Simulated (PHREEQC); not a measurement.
Part of a PHREEQC output (ion-association model, wateq4f.dat) (species under 1e-09 mol/kgw left out):

```
Initial solution 1.

-----------------------------Solution composition------------------------------

	Elements           Molality       Moles

	Cu(2)             4.600e-01   4.600e-01
	K                 1.000e-01   1.000e-01
	S(6)              5.100e-01   5.100e-01
	Tma               1.900e-03   1.900e-03

----------------------------Description of solution----------------------------

                                       pH  =   4.838      Charge balance
                                       pe  =   4.000
                        Activity of water  =   0.987
                 Ionic strength (mol/kgw)  =   9.170e-01
                       Mass of water (kg)  =   1.000e+00
                 Total alkalinity (eq/kg)  =   1.900e-03
                       Temperature (°C)  =  25.00
                  Electrical balance (eq)  =  -4.597e-09
 Percent error, 100*(Cat-|An|)/(Cat+|An|)  =  -0.00
                               Iterations  =  23
                                  Total H  = 1.110145e+02
                                  Total O  = 5.754822e+01

----------------------------Distribution of species----------------------------

                                               Log       Log       Log    mole V
   Species          Molality    Activity  Molality  Activity     Gamma  cm³/mol

   H+              1.949e-05   1.453e-05    -4.710    -4.838    -0.127      0.00
   OH-             1.161e-09   6.796e-10    -8.935    -9.168    -0.232     (0)
   H2O             5.551e+01   9.865e-01     1.744    -0.006     0.000     18.07
Cu(2)         4.600e-01
   CuSO4           2.583e-01   3.190e-01    -0.588    -0.496     0.092     (0)
   Cu+2            1.997e-01   4.205e-02    -0.700    -1.376    -0.677     (0)
   Cu2(OH)2+2      9.748e-04   3.566e-04    -3.011    -3.448    -0.437     (0)
   CuOH+           4.697e-05   2.855e-05    -4.328    -4.544    -0.216     (0)
   Cu(OH)2         3.278e-06   4.049e-06    -5.484    -5.393     0.092     (0)
K             1.000e-01
   K+              8.069e-02   4.876e-02    -1.093    -1.312    -0.219     (0)
   KSO4-           1.931e-02   1.273e-02    -1.714    -1.895    -0.181     (0)
S(6)          5.100e-01
   CuSO4           2.583e-01   3.190e-01    -0.588    -0.496     0.092     (0)
   SO4-2           2.323e-01   3.716e-02    -0.634    -1.430    -0.796     (0)
   KSO4-           1.931e-02   1.273e-02    -1.714    -1.895    -0.181     (0)
   HSO4-           8.362e-05   5.250e-05    -4.078    -4.280    -0.202     (0)
Tma           1.900e-03
   Tma+            1.900e-03   1.155e-03    -2.721    -2.938    -0.216     (0)

------------------------------Saturation indices-------------------------------

  Phase               SI** log IAP   log K(298 K,   1 atm)

  Antlerite         5.48     13.77    8.29  Cu3(OH)4SO4
  Brochantite       6.72     22.06   15.34  Cu4(OH)6SO4
  Chalcanthite     -0.20     -2.84   -2.64  CuSO4:5H2O
  Cu(OH)2          -0.35      8.29    8.64  Cu(OH)2
  CuOCuSO4         -6.04      5.49   11.53  CuO:CuSO4
  CuSO4            -5.82     -2.81    3.01  CuSO4
  H2(g)           -17.68    -20.83   -3.15  H2
  H2O(g)           -1.52     -0.01    1.51  H2O
  Langite           5.26     22.05   16.79  Cu4(OH)6SO4:H2O
  O2(g)           -47.85    -50.74   -2.89  O2
  Tenorite          0.67      8.29    7.62  CuO

**For a gas, SI = log10(fugacity). Fugacity = pressure * phi / 1 atm.
  For ideal gases, phi = 1.
```

Problem. What share of the S does its main species hold, and what mean charge does dissolved S carry?

Solution. CuSO4 holds 51 % of the S; over all its species the charge per S is -0.95.

No solid was allowed to form. The solution is supersaturated, for example in Antlerite, Brochantite, so a real one may precipitate; this is no full list. The ionic strength is past about 0.7 mol/kgw, beyond the range of this activity model, so the values are rough. Species that the database lacks are ignored. (CH3)4N+ isn't in the database: it is added as a free cation with an ion size of 4 Å. Rows of some solids may be left out of the saturation table. The pe isn't typed and stays at its default of 4, so the indices of metals, sulfur and redox gases mean little.
